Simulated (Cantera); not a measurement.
Cantera with NASA thermochemical tables; ideal gases at 1 bar, condensed phases pure. Values are per mole of reaction as written; species without (g) are pure solids or liquids, kept so even where they would boil at 1 bar.

Q: Between 300 and 2300 K, where is each reaction favourable under standard conditions?
- BN + 2 O(g) → B + NO2(g)

A: 
- BN + 2 O(g) → B + NO2(g): ΔG° is -186 kJ at 300 K and 24 kJ at 2300 K; it changes sign between 2000 and 2150 K. ΔH° is -227 kJ and ΔS° -109 J/K at 2300 K.
